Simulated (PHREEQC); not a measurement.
Part of a PHREEQC output (ion-association model, wateq4f.dat) (species under 1e-09 mol/kgw left out):

```
Initial solution 1.

-----------------------------Solution composition------------------------------

	Elements           Molality       Moles

	Cl                1.200e-02   1.200e-02
	F                 1.572e-02   1.572e-02
	N(-3)             3.600e-04   3.600e-04

----------------------------Description of solution----------------------------

                                       pH  =   1.941      Charge balance
                                       pe  =   4.000
                        Activity of water  =   0.999
                 Ionic strength (mol/kgw)  =   1.302e-02
                       Mass of water (kg)  =   1.000e+00
                 Total alkalinity (eq/kg)  =  -2.736e-02
                       Temperature (°C)  =  20.00
                  Electrical balance (eq)  =  -1.024e-14
 Percent error, 100*(Cat-|An|)/(Cat+|An|)  =  -0.00
                               Iterations  =   8
                                  Total H  = 1.110412e+02
                                  Total O  = 5.550622e+01

----------------------------Distribution of species----------------------------

                                               Log       Log       Log    mole V
   Species          Molality    Activity  Molality  Activity     Gamma  cm³/mol

   H+              1.266e-02   1.146e-02    -1.898    -1.941    -0.043      0.00
   H2O             5.551e+01   9.993e-01     1.744    -0.000     0.000     18.05
Cl            1.200e-02
   Cl-             1.200e-02   1.067e-02    -1.921    -1.972    -0.051     (0)
F             1.572e-02
   HF              1.351e-02   1.355e-02    -1.869    -1.868     0.001     (0)
   F-              9.695e-04   8.621e-04    -3.013    -3.064    -0.051     (0)
   H2F2            5.704e-04   5.721e-04    -3.244    -3.243     0.001     (0)
   HF2-            4.835e-05   4.299e-05    -4.316    -4.367    -0.051     (0)
N(-3)         3.600e-04
   NH4+            3.600e-04   3.210e-04    -3.444    -3.494    -0.050     (0)

------------------------------Saturation indices-------------------------------

  Phase               SI** log IAP   log K(293 K,   1 atm)

  H2(g)           -11.88    -15.01   -3.13  H2
  H2O(g)           -1.64     -0.00    1.64  H2O
  NH3(g)          -12.83    -10.95    1.87  NH3
  O2(g)           -61.15    -64.00   -2.85  O2

**For a gas, SI = log10(fugacity). Fugacity = pressure * phi / 1 atm.
  For ideal gases, phi = 1.
```

Problem. What share of the F does its main species hold, and what mean charge does dissolved F carry?

Solution. HF holds 86 % of the F; over all its species the charge per F is -0.06.

This is a speciation only: nothing precipitates in the calculation. wateq4f.dat counts part of the HF as a dimer, H2F2, which phreeqc.dat doesn't know; its constant is uncertain. Rows of some solids may be left out of the saturation table. The pe isn't typed and stays at its default of 4, so the indices of metals, sulfur and redox gases mean little.
